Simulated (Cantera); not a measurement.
# Equilibrium for silicon carbide growth: SiH4 + CH4 + H2

Charge: 1 mol SiH4, 0.95 mol CH4, a varied amount of H2, at 6.30 Torr.

These are equilibrium values from Cantera (NASA tables, ideal gas, pure condensed phases), not measurements of a reactor. Candidate condensed phases: C, C6H6, C7H8, C8H18, Si, SiC; 87 gas species. Mutual solubility and eutectic melting of coexisting phases are not modelled. The numbers say what is thermodynamically allowed, not how fast it happens.

**Question.** Map the stable condensed phases over T = 1248, 1348, 1448, 1548, 1648, 1748, 1848, 1948, 2048, 2148, 2248, 2348 K and n(H2) in mol = 5.7, 13, 28, 63, 140, 310, 700.

**Answer.** 
```
T in K \ n(H2) in mol
         5.7  13  28  63 140 310 700
   2348    A   A   B   C   C   C   C
   2248    D   D   A   A   C   C   C
   2148    D   D   D   D   D   C   C
   2048    D   D   D   D   D   D   D
   1948    E   D   D   D   D   D   D
   1848    E   E   E   D   D   D   D
   1748    E   E   E   E   E   D   D
   1648    E   E   E   E   E   E   E
   1548    E   E   E   E   E   E   E
   1448    E   E   E   E   E   E   E
   1348    E   E   E   E   E   E   E
   1248    E   E   E   E   E   E   E
```
A: C + SiC; B: C; C: gas only; D: SiC; E: Si + SiC.
